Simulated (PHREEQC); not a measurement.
PHREEQC input (ion-association model, phreeqc.dat):

```
SOLUTION 1
  temp 25
  units mol/kgw
  pH 7 charge
  C(4) 0.038
  Na 0.038
  P 0.01
  K 0.02
END
```

Output (species under 1e-12 mol/kgw left out):

```
Initial solution 1.

-----------------------------Solution composition------------------------------

	Elements           Molality       Moles

	C(4)              3.800e-02   3.800e-02
	K                 2.000e-02   2.000e-02
	Na                3.800e-02   3.800e-02
	P                 1.000e-02   1.000e-02

----------------------------Description of solution----------------------------

                                       pH  =   8.267      Charge balance
                                       pe  =   4.000
    Specific Conductance (µS/cm,  25°C)  = 4988
                        Density (g/cm³)  =   1.00080
                               Volume (L)  =   1.00413
                        Activity of water  =   0.998
                 Ionic strength (mol/kgw)  =   6.665e-02
                       Mass of water (kg)  =   1.000e+00
                 Total alkalinity (eq/kg)  =   4.800e-02
                       Total CO2 (mol/kg)  =   3.800e-02
                       Temperature (°C)  =  25.00
                  Electrical balance (eq)  =  -7.751e-11
 Percent error, 100*(Cat-|An|)/(Cat+|An|)  =  -0.00
                               Iterations  =   7
                                  Total H  = 1.110597e+02
                                  Total O  = 5.565986e+01

----------------------------Distribution of species----------------------------

                                               Log       Log       Log    mole V
   Species          Molality    Activity  Molality  Activity     Gamma  cm³/mol

   OH-             2.363e-06   1.871e-06    -5.626    -5.728    -0.102     -3.82
   H+              6.415e-09   5.401e-09    -8.193    -8.267    -0.075      0.00
   H2O             5.551e+01   9.982e-01     1.744    -0.001     0.000     18.07
C(4)          3.800e-02
   HCO3-           3.639e-02   2.956e-02    -1.439    -1.529    -0.090     25.05
   CO3-2           5.896e-04   2.566e-04    -3.229    -3.591    -0.361     -4.39
   NaHCO3          4.903e-04   4.978e-04    -3.310    -3.303     0.007      1.80
   CO2             3.541e-04   3.596e-04    -3.451    -3.444     0.007     34.43
   NaCO3-          1.779e-04   1.431e-04    -3.750    -3.844    -0.094     -0.51
   (CO2)2          2.337e-09   2.373e-09    -8.631    -8.625     0.007     68.87
K             2.000e-02
   K+              1.985e-02   1.575e-02    -1.702    -1.803    -0.101      9.20
   KHPO4-          1.476e-04   1.199e-04    -3.831    -3.921    -0.090     38.40
Na            3.800e-02
   Na+             3.705e-02   2.995e-02    -1.431    -1.524    -0.092     -1.17
   NaHCO3          4.903e-04   4.978e-04    -3.310    -3.303     0.007      1.80
   NaHPO4-         2.808e-04   2.281e-04    -3.552    -3.642    -0.090     38.31
   NaCO3-          1.779e-04   1.431e-04    -3.750    -3.844    -0.094     -0.51
P             1.000e-02
   HPO4-2          9.151e-03   3.905e-03    -2.039    -2.408    -0.370      7.57
   H2PO4-          4.182e-04   3.397e-04    -3.379    -3.469    -0.090     33.50
   NaHPO4-         2.808e-04   2.281e-04    -3.552    -3.642    -0.090     38.31
   KHPO4-          1.476e-04   1.199e-04    -3.831    -3.921    -0.090     38.40
   PO4-3           2.500e-06   3.259e-07    -5.602    -6.487    -0.885    -21.38
   H3PO4           2.660e-10   2.702e-10    -9.575    -9.568     0.007     47.41

------------------------------Saturation indices-------------------------------

  Phase               SI** log IAP   log K(298 K,   1 atm)

  CO2(g)           -1.98     -3.44   -1.47  CO2
  H2(g)           -24.58    -27.68   -3.10  H2
  H2O(g)           -1.50     -0.00    1.50  H2O
  O2(g)           -34.12    -37.01   -2.89  O2

**For a gas, SI = log10(fugacity). Fugacity = pressure * phi / 1 atm.
  For ideal gases, phi = 1.
```

No solid was allowed to form. Rows of some solids may be left out of the saturation table. The pe isn't typed and stays at its default of 4, so the indices of metals, sulfur and redox gases mean little.
